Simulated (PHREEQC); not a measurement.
Part of a PHREEQC output (ion-association model, wateq4f.dat) (species under 1e-09 mol/kgw left out):

```
Initial solution 1.

-----------------------------Solution composition------------------------------

	Elements           Molality       Moles

	Ag                2.900e-02   2.900e-02
	Cl                4.900e-01   4.900e-01
	N(5)              2.900e-02   2.900e-02
	Na                4.900e-01   4.900e-01

----------------------------Description of solution----------------------------

                                       pH  =   6.161      Charge balance
                                       pe  =   4.000
                        Activity of water  =   0.984
                 Ionic strength (mol/kgw)  =   5.508e-01
                       Mass of water (kg)  =   1.000e+00
                 Total alkalinity (eq/kg)  =  -1.110e-16
                       Temperature (°C)  =  91.00
                  Electrical balance (eq)  =  -4.167e-14
 Percent error, 100*(Cat-|An|)/(Cat+|An|)  =  -0.00
                               Iterations  =  12
                                  Total H  = 1.110124e+02
                                  Total O  = 5.559322e+01

----------------------------Distribution of species----------------------------

                                               Log       Log       Log    mole V
   Species          Molality    Activity  Molality  Activity     Gamma  cm³/mol

   H+              9.375e-07   6.902e-07    -6.028    -6.161    -0.133      0.00
   OH-             9.375e-07   5.507e-07    -6.028    -6.259    -0.231     (0)
   H2O             5.551e+01   9.841e-01     1.744    -0.007     0.000     18.68
Ag            2.900e-02
   AgCl4-3         1.765e-02   7.416e-04    -1.753    -3.130    -1.377     (0)
   AgCl3-2         7.851e-03   1.919e-03    -2.105    -2.717    -0.612     (0)
   AgCl2-          3.363e-03   2.365e-03    -2.473    -2.626    -0.153     (0)
   AgCl            1.311e-04   1.489e-04    -3.882    -3.827     0.055     (0)
   Ag+             1.108e-06   7.792e-07    -5.955    -6.108    -0.153     (0)
   AgNO3           5.772e-09   6.552e-09    -8.239    -8.184     0.055     (0)
Cl            4.900e-01
   Cl-             3.890e-01   2.329e-01    -0.410    -0.633    -0.223     (0)
   AgCl4-3         1.765e-02   7.416e-04    -1.753    -3.130    -1.377     (0)
   AgCl3-2         7.851e-03   1.919e-03    -2.105    -2.717    -0.612     (0)
   AgCl2-          3.363e-03   2.365e-03    -2.473    -2.626    -0.153     (0)
   AgCl            1.311e-04   1.489e-04    -3.882    -3.827     0.055     (0)
N(5)          2.900e-02
   NO3-            2.900e-02   1.640e-02    -1.538    -1.785    -0.248     (0)
   AgNO3           5.772e-09   6.552e-09    -8.239    -8.184     0.055     (0)
Na            4.900e-01
   Na+             4.900e-01   3.273e-01    -0.310    -0.485    -0.175     (0)

------------------------------Saturation indices-------------------------------

  Phase               SI** log IAP   log K(364 K,   1 atm)

  Ag2O            -11.10      0.10   11.19  Ag2O
  AgMetal           0.05    -10.11  -10.16  Ag
  Cerargyrite       0.93     -6.74   -7.67  AgCl
  H2(g)           -20.32    -23.71   -3.38  H2
  H2O(g)           -0.12     -0.01    0.11  H2O
  Halite           -2.82     -1.12    1.70  NaCl
  O2(g)           -24.43    -27.54   -3.11  O2

**For a gas, SI = log10(fugacity). Fugacity = pressure * phi / 1 atm.
  For ideal gases, phi = 1.
```

Task: What share of the Ag does its main species hold, and what mean charge does dissolved Ag carry?

Result: AgCl4-3 holds 61 % of the Ag; over all its species the charge per Ag is -2.48.

No solid was allowed to form. The solution is supersaturated, for example in Cerargyrite, so a real one may precipitate; this is no full list. Species that the database lacks are ignored. Away from 25 °C the constants follow the database's enthalpies or fits; those with neither stay at their 25 °C values. Rows of some solids may be left out of the saturation table. The pe isn't typed and stays at its default of 4, so the indices of metals, sulfur and redox gases mean little. Solids whose constants lack an enthalpy keep their 25 °C log K in the table.
